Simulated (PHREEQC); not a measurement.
**Hard or scaling water (model solution)**

Consider water at 20 °C with 110 mmol/kgw BaCl2, 0.29 mmol/kgw Na2SO4 and 15 mmol/kgw KCl. Closed to the air; pH follows from the charge balance.

The numbers come from PHREEQC with the ion-association model with the Debye-Hückel limiting law, phreeqc.dat.

The ionic strength is 0.346 mol/kgw. The activity of water comes out as 0.994.

```csv
species,molality,activity,log γ
Cl-,0.235,0.118,-0.297
Ba+2,0.110,0.00711,-1.189
K+,0.0150,0.00756,-0.297
Na+,0.000580,0.000292,-0.297
SO4-2,0.000235,1.52e-5,-1.189
BaSO4,5.40e-5,5.40e-5,0.000
KSO4-,1.46e-6,7.37e-7,-0.297
H+,1.66e-7,8.39e-8,-0.297
OH-,1.61e-7,8.11e-8,-0.297
NaSO4-,4.27e-8,2.15e-8,-0.297
BaOH+,5.66e-9,2.86e-9,-0.297
```

This is a speciation only: nothing precipitates in the calculation. Examples of supersaturated solids here: Barite. Others may be too. Complexes and solids missing from the database can't appear.
